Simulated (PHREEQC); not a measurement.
PHREEQC input (ion-association model, phreeqc.dat):

```
SOLUTION 1
  temp 20
  units mmol/kgw
  pH 7 charge
  S(6) 24.97
  Ca 0.17
  Na 7.6
  Mg 21
END
```

Output (species under 1e-10 mol/kgw left out):

```
Initial solution 1.

-----------------------------Solution composition------------------------------

	Elements           Molality       Moles

	Ca                1.700e-04   1.700e-04
	Mg                2.100e-02   2.100e-02
	Na                7.600e-03   7.600e-03
	S(6)              2.497e-02   2.497e-02

----------------------------Description of solution----------------------------

                                       pH  =   6.948      Charge balance
                                       pe  =   4.000
    Specific Conductance (µS/cm,  20°C)  = 2894
                        Density (g/cm³)  =   1.00128
                               Volume (L)  =   1.00181
                        Activity of water  =   0.999
                 Ionic strength (mol/kgw)  =   6.176e-02
                       Mass of water (kg)  =   1.000e+00
                 Total alkalinity (eq/kg)  =   2.462e-16
                       Temperature (°C)  =  20.00
                  Electrical balance (eq)  =   4.931e-11
 Percent error, 100*(Cat-|An|)/(Cat+|An|)  =   0.00
                               Iterations  =   5
                                  Total H  = 1.110124e+02
                                  Total O  = 5.560610e+01

----------------------------Distribution of species----------------------------

                                               Log       Log       Log    mole V
   Species          Molality    Activity  Molality  Activity     Gamma  cm³/mol

   H+              1.331e-07   1.127e-07    -6.876    -6.948    -0.073      0.00
   OH-             7.605e-08   6.072e-08    -7.119    -7.217    -0.098     -4.07
   H2O             5.551e+01   9.992e-01     1.744    -0.000     0.000     18.05
Ca            1.700e-04
   Ca+2            1.105e-04   4.967e-05    -3.957    -4.304    -0.347    -17.66
   CaSO4           5.954e-05   6.040e-05    -4.225    -4.219     0.006      7.30
Mg            2.100e-02
   Mg+2            1.260e-02   5.830e-03    -1.899    -2.234    -0.335    -21.10
   MgSO4           8.396e-03   8.516e-03    -2.076    -2.070     0.006      5.63
   MgOH+           1.433e-07   1.186e-07    -6.844    -6.926    -0.082     (0)
Na            7.600e-03
   Na+             7.348e-03   5.983e-03    -2.134    -2.223    -0.089     -1.46
   NaSO4-          2.521e-04   2.062e-04    -3.598    -3.686    -0.087     15.77
S(6)          2.497e-02
   SO4-2           1.626e-02   7.103e-03    -1.789    -2.149    -0.360     14.58
   MgSO4           8.396e-03   8.516e-03    -2.076    -2.070     0.006      5.63
   NaSO4-          2.521e-04   2.062e-04    -3.598    -3.686    -0.087     15.77
   CaSO4           5.954e-05   6.040e-05    -4.225    -4.219     0.006      7.30
   HSO4-           8.628e-08   6.992e-08    -7.064    -7.155    -0.091     40.10

------------------------------Saturation indices-------------------------------

  Phase               SI** log IAP   log K(293 K,   1 atm)

  Gypsum           -1.87     -6.45   -4.58  CaSO4:2H2O
  H2(g)           -21.94    -25.02   -3.09  H2
  H2O(g)           -1.63     -0.00    1.63  H2O
  O2(g)           -41.12    -43.97   -2.85  O2

**For a gas, SI = log10(fugacity). Fugacity = pressure * phi / 1 atm.
  For ideal gases, phi = 1.
```

Precipitation was switched off in this run. Rows of some solids may be left out of the saturation table. The pe isn't typed and stays at its default of 4, so the indices of metals, sulfur and redox gases mean little.
